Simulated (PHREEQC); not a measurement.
Solution (72 °C): 34 mmol/kgw NH4HF2, 0.3 mmol/kgw H2SiF6 and 0.046 mmol/kgw H3AsO4. Closed to the air; pH follows from the charge balance.

The numbers come from PHREEQC with the ion-association model, wateq4f.dat.

Task: Give the saturation index SI = log(IAP/K) of Quartz (SiO2), Chalcedony (SiO2), before anything precipitates. Which could form?

Result: Quartz -5.40; Chalcedony -5.70. All of them are undersaturated. (pH 3.49.)

Away from 25 °C the constants follow the database's enthalpies or fits; those with neither stay at their 25 °C values. SiF6-2 is the database's only silicon fluoride.
